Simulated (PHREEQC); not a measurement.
Part of a PHREEQC output (ion-association model, phreeqc.dat) (species under 1e-09 mol/kgw left out):

```
Initial solution 1.

-----------------------------Solution composition------------------------------

	Elements           Molality       Moles

	Cl                6.400e-03   6.400e-03
	Zn                3.200e-03   3.200e-03

----------------------------Description of solution----------------------------

                                       pH  =   5.040      Charge balance
                                       pe  =   4.000
    Specific Conductance (µS/cm,  83°C)  = 1839
                        Density (g/cm³)  =   0.97253
                               Volume (L)  =   1.02869
                        Activity of water  =   1.000
                 Ionic strength (mol/kgw)  =   9.075e-03
                       Mass of water (kg)  =   1.000e+00
                 Total alkalinity (eq/kg)  =   4.993e-15
                       Temperature (°C)  =  83.00
                           Pressure (atm)  = 50.00
                  Electrical balance (eq)  =   8.073e-14
 Percent error, 100*(Cat-|An|)/(Cat+|An|)  =   0.00
                               Iterations  =   7
                                  Total H  = 1.110125e+02
                                  Total O  = 5.550623e+01

----------------------------Distribution of species----------------------------

                                               Log       Log       Log    mole V
   Species          Molality    Activity  Molality  Activity     Gamma  cm³/mol

   H+              1.007e-05   9.130e-06    -4.997    -5.040    -0.042      0.00
   OH-             3.749e-08   3.348e-08    -7.426    -7.475    -0.049     -4.89
   H2O             5.551e+01   9.998e-01     1.744    -0.000     0.000     18.53
Cl            6.400e-03
   Cl-             6.142e-03   5.490e-03    -2.212    -2.260    -0.049     17.35
   ZnCl+           2.550e-04   2.281e-04    -3.593    -3.642    -0.048     17.28
   ZnCl2           1.576e-06   1.580e-06    -5.802    -5.801     0.001     39.99
   ZnOHCl          3.828e-08   3.836e-08    -7.417    -7.416     0.001     (0)
   ZnCl3-          1.554e-08   1.390e-08    -7.809    -7.857    -0.048     18.47
Zn            3.200e-03
   Zn+2            2.933e-03   1.902e-03    -2.533    -2.721    -0.188    -28.12
   ZnCl+           2.550e-04   2.281e-04    -3.593    -3.642    -0.048     17.28
   ZnOH+           9.989e-06   8.937e-06    -5.000    -5.049    -0.048     (0)
   ZnCl2           1.576e-06   1.580e-06    -5.802    -5.801     0.001     39.99
   ZnOHCl          3.828e-08   3.836e-08    -7.417    -7.416     0.001     (0)
   ZnCl3-          1.554e-08   1.390e-08    -7.809    -7.857    -0.048     18.47

------------------------------Saturation indices-------------------------------

  Phase               SI** log IAP   log K(356 K,  50 atm)

  H2(g)           -18.31    -21.46   -3.15  H2
  H2O(g)           -0.27     -0.00    0.27  H2O
  O2(g)           -30.70    -33.83   -3.13  O2
  Zn(OH)2(e)       -4.14      7.36   11.49  Zn(OH)2

**For a gas, SI = log10(fugacity). Fugacity = pressure * phi / 1 atm.
  For ideal gases, phi = 1.
```

**Question.** What share of the Cl does its main species hold, and what mean charge does dissolved Cl carry?

**Answer.** Cl- holds 96 % of the Cl; over all its species the charge per Cl is -0.92.

Precipitation was switched off in this run. Under pressure, the constants of complexes without a molar volume in the database are unreliable. At this temperature some constants are extrapolated from 25 °C, and those without enthalpy data are left unchanged. Rows of some solids may be left out of the saturation table. The pe isn't typed and stays at its default of 4, so the indices of metals, sulfur and redox gases mean little. The printed conductance leaves out ions that have no diffusion coefficient in the database. Solids whose constants lack an enthalpy keep their 25 °C log K in the table. Solids without a molar volume get a wrong pressure term in the table.
